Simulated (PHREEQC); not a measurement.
## Alkaline etch or developer: speciation

A solution holds 7.5 mmol/kgw NaOH, 15 mmol/kgw H3BO3 and 38 mmol/kgw Na2CO3, at 20 °C. Closed to the air; pH follows from the charge balance.

The numbers come from PHREEQC with the ion-association model, wateq4f.dat.

Problem. Give the saturation index SI = log(IAP/K) of Natron (Na2CO3:10H2O), Nahcolite (NaHCO3), before anything precipitates. Which could form?

Solution. Natron -3.04; Nahcolite -2.89. All of them are undersaturated. (pH 10.56.)
